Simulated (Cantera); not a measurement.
An isothermal, constant-pressure homogeneous reactor starts with CH2O : O2 : N2 : H2 = 0.0035 : 0.043 : 1 : 0.0093 (molar parts), at 950 K and 4.93 atm.

Detailed kinetics in Cantera: GRI-Mech 3.0 (53 species, 325 reactions). Below about 1000 K GRI-Mech 3.0 lacks low-temperature oxidation paths.

x: mole fraction; the columns are a selection and need not sum to one.

| t (s) | x CH2O | x O2 | x H | x H2O2 | x HCN |
|---|---|---|---|---|---|
| 1.00e-6 | 0.00332 | 0.0407 | 1.14e-11 | <1e-12 | <1e-12 |
| 6.13e-6 | 0.00332 | 0.0407 | 1.34e-11 | 3.72e-11 | <1e-12 |
| 3.76e-5 | 0.00331 | 0.0407 | 1.52e-11 | 1.41e-9 | <1e-12 |
| 0.000231 | 0.00331 | 0.0407 | 2.77e-11 | 5.31e-8 | <1e-12 |
| 0.00141 | 0.00331 | 0.0407 | 1.51e-10 | 2.03e-6 | <1e-12 |
| 0.00867 | 0.00314 | 0.0406 | (withheld) | 9.87e-5 | <1e-12 |
| 0.0532 | 2.82e-6 | 0.0376 | (withheld) | 0.000208 | <1e-12 |
| 0.326 | 1.94e-11 | 0.0352 | (withheld) | 1.88e-5 | <1e-12 |
| 2.00 | <1e-12 | 0.0339 | 3.83e-10 | 8.21e-7 | <1e-12 |

Q: Complete the blanks.

A: 
- 0.00867, x H: 3.34e-9
- 0.0532, x H: 7.23e-8
- 0.326, x H: 7.49e-9
